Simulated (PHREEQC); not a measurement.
Part of a PHREEQC output (ion-association model, wateq4f.dat) (species under 1e-09 mol/kgw left out):

```
Initial solution 1.

-----------------------------Solution composition------------------------------

	Elements           Molality       Moles

	Fe(2)             4.900e-04   4.900e-04
	Na                1.640e-01   1.640e-01
	S(6)              8.649e-02   8.649e-02
	Zn                4.000e-03   4.000e-03

----------------------------Description of solution----------------------------

                                       pH  =   6.440      Charge balance
                                       pe  =   4.000
                        Activity of water  =   0.996
                 Ionic strength (mol/kgw)  =   2.241e-01
                       Mass of water (kg)  =   1.000e+00
                 Total alkalinity (eq/kg)  =   1.197e-15
                       Temperature (°C)  =  20.00
                  Electrical balance (eq)  =   4.048e-12
 Percent error, 100*(Cat-|An|)/(Cat+|An|)  =   0.00
                               Iterations  =   7
                                  Total H  = 1.110124e+02
                                  Total O  = 5.585218e+01

----------------------------Distribution of species----------------------------

                                               Log       Log       Log    mole V
   Species          Molality    Activity  Molality  Activity     Gamma  cm³/mol

   H+              4.571e-07   3.631e-07    -6.340    -6.440    -0.100      0.00
   OH-             2.662e-08   1.862e-08    -7.575    -7.730    -0.155     (0)
   H2O             5.551e+01   9.960e-01     1.744    -0.002     0.000     18.05
Fe(2)         4.900e-04
   Fe+2            2.510e-04   8.011e-05    -3.600    -4.096    -0.496     (0)
   FeSO4           2.389e-04   2.516e-04    -3.622    -3.599     0.022     (0)
   FeOH+           6.481e-08   4.751e-08    -7.188    -7.323    -0.135     (0)
Na            1.640e-01
   Na+             1.499e-01   1.109e-01    -0.824    -0.955    -0.131     (0)
   NaSO4-          1.408e-02   1.043e-02    -1.851    -1.982    -0.130     (0)
S(6)          8.649e-02
   SO4-2           6.850e-02   1.938e-02    -1.164    -1.713    -0.548     (0)
   NaSO4-          1.408e-02   1.043e-02    -1.851    -1.982    -0.130     (0)
   ZnSO4           1.725e-03   1.816e-03    -2.763    -2.741     0.022     (0)
   Zn(SO4)2-2      9.717e-04   2.976e-04    -3.012    -3.526    -0.514     (0)
   FeSO4           2.389e-04   2.516e-04    -3.622    -3.599     0.022     (0)
   HSO4-           8.509e-07   6.150e-07    -6.070    -6.211    -0.141     (0)
Zn            4.000e-03
   ZnSO4           1.725e-03   1.816e-03    -2.763    -2.741     0.022     (0)
   Zn+2            1.302e-03   4.156e-04    -2.885    -3.381    -0.496     (0)
   Zn(SO4)2-2      9.717e-04   2.976e-04    -3.012    -3.526    -0.514     (0)
   ZnOH+           1.143e-06   8.499e-07    -5.942    -6.071    -0.128     (0)
   Zn(OH)2         3.738e-08   3.936e-08    -7.427    -7.405     0.022     (0)

------------------------------Saturation indices-------------------------------

  Phase               SI** log IAP   log K(293 K,   1 atm)

  Bianchite        -3.34     -5.10   -1.76  ZnSO4:6H2O
  Goslarite        -3.10     -5.11   -2.00  ZnSO4:7H2O
  H2(g)           -20.88    -24.01   -3.13  H2
  H2O(g)           -1.64     -0.00    1.64  H2O
  Melanterite      -3.55     -5.82   -2.27  FeSO4:7H2O
  Mirabilite       -2.29     -3.64   -1.35  Na2SO4:10H2O
  O2(g)           -43.15    -46.01   -2.85  O2
  Thenardite       -3.45     -3.62   -0.17  Na2SO4
  Zincite(c)       -1.92      9.50   11.41  ZnO
  Zincosite        -8.34     -5.09    3.25  ZnSO4
  Zn(OH)2-a        -2.95      9.50   12.45  Zn(OH)2
  Zn(OH)2-b        -2.25      9.50   11.75  Zn(OH)2
  Zn(OH)2-c        -2.70      9.50   12.20  Zn(OH)2
  Zn(OH)2-e        -2.00      9.50   11.50  Zn(OH)2
  Zn(OH)2-g        -2.21      9.50   11.71  Zn(OH)2
  Zn2(OH)2SO4      -3.10      4.40    7.50  Zn2(OH)2SO4
  Zn3O(SO4)2      -20.49     -0.69   19.80  ZnO:2ZnSO4
  Zn4(OH)6SO4      -5.01     23.39   28.40  Zn4(OH)6SO4
  ZnMetal         -37.60    -11.38   26.22  Zn
  ZnO(a)           -1.81      9.50   11.31  ZnO
  ZnSO4:H2O        -4.66     -5.10   -0.44  ZnSO4:H2O

**For a gas, SI = log10(fugacity). Fugacity = pressure * phi / 1 atm.
  For ideal gases, phi = 1.
```

Q: What share of the Na does its main species hold, and what mean charge does dissolved Na carry?

A: Na+ holds 91 % of the Na; over all its species the charge per Na is 0.83.

This is a speciation only: nothing precipitates in the calculation. Rows of some solids may be left out of the saturation table. The pe isn't typed and stays at its default of 4, so the indices of metals, sulfur and redox gases mean little.
